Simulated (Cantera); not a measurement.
What does this Cantera script print?

```python
import numpy as np
import cantera as ct

gas_names = """
    H2O H NH3 H2O2 NO
""".split()
cond_names = """
    NbO(s) NbO(L) Nb2O5(s) Nb2O5(L) Nb(cr) Nb(L)
""".split()


# ... load() reads the species with a 1 bar reference pressure and builds the phases ...
species = {s.name: s for s in load("nasa_gas.yaml", gas_names) + load("nasa_condensed.yaml", cond_names)}
# Each term lists the table entries of one substance; the one whose range holds T is used.
reactions = {
    '3 H2O(g) + 2 NbO = 6 H(g) + Nb2O5':
        [(-3, ['H2O']), (-2, ['NbO(s)', 'NbO(L)']), (6, ['H']), (1, ['Nb2O5(s)', 'Nb2O5(L)'])],
    '2 NH3(g) + 8 NbO = 3 H2O2(g) + 8 Nb + 2 NO(g)':
        [(-2, ['NH3']), (-8, ['NbO(s)', 'NbO(L)']), (3, ['H2O2']), (8, ['Nb(cr)', 'Nb(L)']), (2, ['NO'])],
}


def pick(names, T):
    return next(species[n] for n in names if species[n].thermo.min_temp <= T <= species[n].thermo.max_temp)


results = []
for label, terms in reactions.items():
    print(label)
    print("     T/K   dH/kJ  dS/(J/K)   dG/kJ   log10 K")
    for T in [1623, 1773, 1923, 2073, 2223, 2373, 2523]:
        used = [(nu, pick(names, T)) for nu, names in terms]
        dH = sum(nu * s.thermo.h(T) for nu, s in used) / 1e6
        dS = sum(nu * s.thermo.s(T) for nu, s in used) / 1e3
        dG = dH - T * dS / 1e3
        logK = -dG * 1e6 / (ct.gas_constant * T * np.log(10))
        results.append((label, T, dH, dS, dG, logK, [s.name for _, s in used]))
        print(f"{T:8g} {dH:8.1f} {dS:8.1f} {dG:8.1f} {logK:8.2f}")
```

Result:

```
3 H2O(g) + 2 NbO = 6 H(g) + Nb2O5
     T/K   dH/kJ  dS/(J/K)   dG/kJ   log10 K
    1623   1066.4    292.6    591.4   -19.03
    1773   1072.9    296.5    547.2   -16.12
    1923   1191.0    362.4    494.2   -13.42
    2073   1204.7    369.2    439.3   -11.07
    2223   1046.7    297.9    384.4    -9.03
    2373   1058.8    303.2    339.4    -7.47
    2523   1070.5    308.0    293.5    -6.08
2 NH3(g) + 8 NbO = 3 H2O2(g) + 8 Nb + 2 NO(g)
     T/K   dH/kJ  dS/(J/K)   dG/kJ   log10 K
    1623   3164.2    597.7   2194.1   -70.61
    1773   3154.7    592.1   2104.9   -62.01
    1923   3144.8    586.8   2016.5   -54.77
    2073   3134.8    581.7   1928.8   -48.60
    2223   2441.8    268.1   1846.0   -43.37
    2373   2432.7    264.1   1806.1   -39.75
    2523   2425.9    261.3   1766.7   -36.58
```

Standard-state values (1 bar) from the NASA 1993 polynomials, evaluated with Cantera. NbO: taken at fixed stoichiometry. Condensed species are held in their standard states even where they would react or evaporate.
